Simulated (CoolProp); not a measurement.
A single-stage vapour-compression cycle with the fluid: evaporating at 205.15 K (dew point), condensing at 275.15 K (bubble point), superheat 8 K, subcooling 8 K, compressor efficiency 0.75, no pressure losses. The same conditions are run with several fluids, on thermodynamics alone (safety and materials aside).

The numbers come from the reference Helmholtz-energy equation of state of each fluid (C2F6 (R116): Lemmon 2006; R13: Platzer 1990; CH3F (R41): Lemmon 2006; CHF3 (R23): Penoncello 2003; R115: Lemmon 2016) in CoolProp. The equations of Platzer and Polt are older, rougher fits.

Problem. Rank C2F6 (R116), R13, CH3F (R41), CHF3 (R23), R115 by cooling COP, highest first.

Solution. R115 (1.61), CH3F (R41) (1.55), CHF3 (R23) (1.49), R13 (1.48), C2F6 (R116) (1.24)

| fluid | pressure ratio | discharge temperature (K) | refrigerating effect (kJ/kg) | volumetric capacity (kJ/m³) |
|---|---|---|---|---|
| C2F6 (R116) | 11.5 | 292.1 | 50.2 | 700 |
| R13 | 10.5 | 325.5 | 84.1 | 1040 |
| CH3F (R41) | 12.4 | 416.6 | 344 | 1210 |
| CHF3 (R23) | 12.3 | 365.4 | 146 | 1310 |
| R115 | 20.8 | 297.8 | 81.8 | 163 |
